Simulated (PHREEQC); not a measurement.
PHREEQC input (ion-association model, wateq4f.dat):

```
SOLUTION_MASTER_SPECIES
  An  An-  0  An  62.0  # stands for a non-complexing anion
SOLUTION_SPECIES
  An- = An-
    -log_k 0
    -gamma 3.0 0
PHASES
  Fix_H+
    H+ = H+
    -log_k 0
SOLUTION 1
  temp 25
  units mmol/kgw
  pH 7 charge
  Cl 8.6
  Cu(2) 4.3
  Na 300
  An 300
END
SELECTED_OUTPUT 1
  -reset false
  -pH true
  -pe true
  -ionic_strength true
  -water true
  -totals Cl Cu Na Cu(1) Cu(2)
  -molalities Hfo_wOH Hfo_wOH2+ Hfo_wO- Hfo_sOH Hfo_sOH2+ Hfo_sO- Hfo_sOCu+ Hfo_wOCu+
  -saturation_indices Tenorite Atacamite Halite
USER_PUNCH 1
  -headings sigma psi
  10 PUNCH EDL("sigma", "Hfo"), EDL("psi", "Hfo")
PRINT
  -reset false
USE solution 1
SURFACE 1
  Hfo_wOH 0.00164045 600 0.73
  Hfo_sOH 4.10112e-05
EQUILIBRIUM_PHASES 1
  Fix_H+ -4 HAn 10
    -force_equality true
  O2(g) -0.68 10
END
# ... the last block is repeated for the other 16 points of pH, with NaOH or the acid as the point needs
```

Selected output (columns that matter, 12 of 17 rows; pH added in front):

```
pH	mu	Cl	Cu	Na	m_Hfo_wOH	m_Hfo_wOH2+	m_Hfo_wO-	m_Hfo_sOH	m_Hfo_sOH2+	si_Tenorite	si_Atacamite	si_Halite	sigma	psi
4	0.31356	0.0086	0.0042292	0.3	8.9903e-05	0.0015132	1.2236e-07	4.1652e-07	7.0108e-06	-2.5442	-3.4289	-4.4818	0.35048	0.12209
4.5	0.31269	0.0086	0.0039879	0.3	0.00019353	0.001174	7.3082e-07	1.4581e-07	8.8457e-07	-1.5694	-1.9792	-4.4816	0.32744	0.11873
5.5	0.31064	0.0085998	0.002857	0.30138	0.00014768	8.4965e-05	5.8804e-06	2.2137e-08	1.2736e-08	0.2829	0.7263	-4.4787	0.3353	0.12009
6	0.31036	0.0085998	0.0027022	0.30178	6.4195e-05	1.0585e-05	8.9188e-06	8.671e-09	1.4298e-09	1.233	2.1265	-4.478	0.35236	0.12262
7	0.30928	0.0085997	0.0026703	0.30397	2.1477e-05	3.5265e-07	2.9965e-05	2.843e-09	4.6682e-11	2.7191	4.0995	-4.474	0.3525	0.12273
7.5	0.30868	0.0085997	0.0027171	0.30537	2.0029e-05	1.1714e-07	7.8447e-05	2.7313e-09	1.5975e-11	3.1847	4.531	-4.4717	0.33145	0.11967
8.5	0.30818	0.0085997	0.0030181	0.3076	2.5384e-05	3.9451e-08	0.00037417	4.2957e-09	6.6761e-12	3.5631	4.2878	-4.4683	0.19994	0.094561
9	0.30833	0.0085997	0.0031871	0.30802	2.7279e-05	3.1499e-08	0.00054118	5.3379e-09	6.1639e-12	3.5973	3.8562	-4.4678	0.12592	0.072615
10	0.30868	0.0085997	0.0034087	0.30861	2.7842e-05	2.3301e-08	0.00076215	6.8536e-09	5.7356e-12	3.6276	2.9169	-4.467	0.028395	0.02173
10.5	0.30908	0.0085997	0.0034876	0.3091	2.757e-05	2.0698e-08	0.00084128	7.4725e-09	5.6099e-12	3.6368	2.4352	-4.4664	-0.0064299	-0.0050572
11.5	0.31361	0.0085997	0.0036769	0.3138	2.619e-05	1.5228e-08	0.0010319	9.3723e-09	5.4494e-12	3.6478	1.4564	-4.4609	-0.090178	-0.057647
12	0.32453	0.0085997	0.003831	0.32474	2.4682e-05	1.1755e-08	0.0011873	1.1943e-08	5.6881e-12	3.6268	0.9126	-4.4485	-0.15839	-0.082099
```

Along this series the solution becomes supersaturated in solids that the run did not let form, among them Tenorite, Atacamite. The database's constant for dissolved Cu(OH)2 is higher than later reviews accept.
